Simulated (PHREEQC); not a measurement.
Part of a PHREEQC output (ion-association model, wateq4f.dat) (species under 1e-09 mol/kgw left out):

```
Initial solution 1.

-----------------------------Solution composition------------------------------

	Elements           Molality       Moles

	Cl                4.510e-02   4.510e-02
	Cu(2)             2.100e-02   2.100e-02

----------------------------Description of solution----------------------------

                                       pH  =   2.582      Charge balance
                                       pe  =   4.000
                        Activity of water  =   0.999
                 Ionic strength (mol/kgw)  =   6.393e-02
                       Mass of water (kg)  =   1.000e+00
                 Total alkalinity (eq/kg)  =  -3.100e-03
                       Temperature (°C)  =  25.00
                  Electrical balance (eq)  =   1.829e-16
 Percent error, 100*(Cat-|An|)/(Cat+|An|)  =   0.00
                               Iterations  =   8
                                  Total H  = 1.110155e+02
                                  Total O  = 5.550622e+01

----------------------------Distribution of species----------------------------

                                               Log       Log       Log    mole V
   Species          Molality    Activity  Molality  Activity     Gamma  cm³/mol

   H+              3.100e-03   2.616e-03    -2.509    -2.582    -0.074      0.00
   H2O             5.551e+01   9.988e-01     1.744    -0.001     0.000     18.07
Cl            4.510e-02
   Cl-             4.401e-02   3.504e-02    -1.356    -1.455    -0.099     (0)
   CuCl+           1.063e-03   8.504e-04    -2.974    -3.070    -0.097     (0)
   CuCl2           1.577e-05   1.600e-05    -4.802    -4.796     0.006     (0)
   CuCl3-          2.486e-09   1.989e-09    -8.604    -8.701    -0.097     (0)
Cu(2)         2.100e-02
   Cu+2            1.992e-02   9.017e-03    -1.701    -2.045    -0.344     (0)
   CuCl+           1.063e-03   8.504e-04    -2.974    -3.070    -0.097     (0)
   CuCl2           1.577e-05   1.600e-05    -4.802    -4.796     0.006     (0)
   CuOH+           4.303e-08   3.443e-08    -7.366    -7.463    -0.097     (0)
   CuCl3-          2.486e-09   1.989e-09    -8.604    -8.701    -0.097     (0)
   Cu2(OH)2+2      1.224e-09   5.188e-10    -8.912    -9.285    -0.373     (0)

------------------------------Saturation indices-------------------------------

  Phase               SI** log IAP   log K(298 K,   1 atm)

  Atacamite        -5.14      2.20    7.34  Cu2(OH)3Cl
  Cu(OH)2          -5.52      3.12    8.64  Cu(OH)2
  H2(g)           -13.16    -16.31   -3.15  H2
  H2O(g)           -1.51     -0.00    1.51  H2O
  Melanothallite   -8.69     -4.96    3.73  CuCl2
  O2(g)           -56.86    -59.75   -2.89  O2
  Tenorite         -4.50      3.12    7.62  CuO

**For a gas, SI = log10(fugacity). Fugacity = pressure * phi / 1 atm.
  For ideal gases, phi = 1.
```

What share of the Cl does its main species hold, and what mean charge does dissolved Cl carry?

Cl- holds 98 % of the Cl; over all its species the charge per Cl is -0.95.

This is a speciation only: nothing precipitates in the calculation. Complexes and solids missing from the database can't appear. Rows of some solids may be left out of the saturation table. The pe isn't typed and stays at its default of 4, so the indices of metals, sulfur and redox gases mean little.
